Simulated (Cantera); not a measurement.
Standard-state values (1 bar) from the NASA 1993 polynomials, evaluated with Cantera. Values are per mole of reaction as written; species without (g) are pure solids or liquids, kept so even where they would boil at 1 bar.

2 HgO + NH3(g) ⇌ NO2(g) + 3 H(g) + 2 Hg, with ΔH° = 915.8 kJ and ΔS° = 403.2 J/K at 300 K.

### Question
How far is the shortcut ΔG° ≈ ΔH°(300 K) − T·ΔS°(300 K) from the full temperature-dependent value at 573, 598, 623, 648, 673, 698, 723, 748, 773, 798 K?

### Answer
```csv
T (K),shortcut (kJ),full (kJ),difference (kJ),difference in log10 K
573,684.7,682.3,2.4,-0.22
598,674.6,671.9,2.7,-0.24
623,664.5,661.4,3.1,-0.26
648,654.5,651.0,3.5,-0.28
673,644.4,640.5,3.8,-0.30
698,634.3,630.1,4.2,-0.32
723,624.2,619.6,4.6,-0.33
748,614.1,609.1,5.0,-0.35
773,604.0,598.7,5.4,-0.36
798,594.0,588.2,5.8,-0.38
```
The shortcut ignores the heat-capacity change of the reaction.
